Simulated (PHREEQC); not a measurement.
Synthetic water in mg/kgw, 25 °C, pH 6.85, pe 10.9:

```tsv
constituent	mg/kgw
Na	0.0322
K	0.00829
Ca	0.0269
Mg	0.0212
Cl	0.0844
S(6) as SO4	0.0487
Alkalinity as HCO3	0.0783
Cd	6.2e-05
Ba	0.000173
```

Valence states are taken as typed.

All values are PHREEQC results (ion-association model, phreeqc.dat), not measurements.

```tsv
quantity	before	after
HCO3- (mol/kgw)	1.35e-6	1.53e-6
CO2 (mol/kgw)	4.28e-7	9.66e-7
CO3-2 (mol/kgw)	4.53e-10	2.57e-10
MgOH+ (mol/kgw)	2.22e-11	1.11e-11
SI of Barite (BaSO4)	-5.36	-5.36
SI of Otavite (CdCO3)	-6.51	-6.76
```

Question: Which change was made?
(A) pH from 6.85 to 6.55 at the same alkalinity
(B) Alkalinity from 0.0783 to 0.235 mg/kgw
(C) temperature from 25 to 60 °C at the same typed pH
(D) Alkalinity from 0.0783 to 0.0391 mg/kgw

Answer: A, pH from 6.85 to 6.55 at the same alkalinity

Precipitation was switched off in this run.
